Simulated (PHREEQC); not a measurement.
Consider water at 25 °C with 0.00041 mol Na2SiF6, 0.018 mol ZnCl2, 0.003 mol H3AsO3 and 0.11 mol HBr per kg of water. Closed to the air; pH follows from the charge balance.

The numbers come from PHREEQC with the ion-association model, wateq4f.dat.

Task: Give the saturation index SI = log(IAP/K) of Chalcedony (SiO2), SiO2(a) (SiO2), Quartz (SiO2), before anything precipitates. Which could form?

Result: Chalcedony +0.18; SiO2(a) -0.66; Quartz +0.61. Supersaturated: Chalcedony, Quartz. (pH 1.06.)

SiF6-2 is the database's only silicon fluoride.
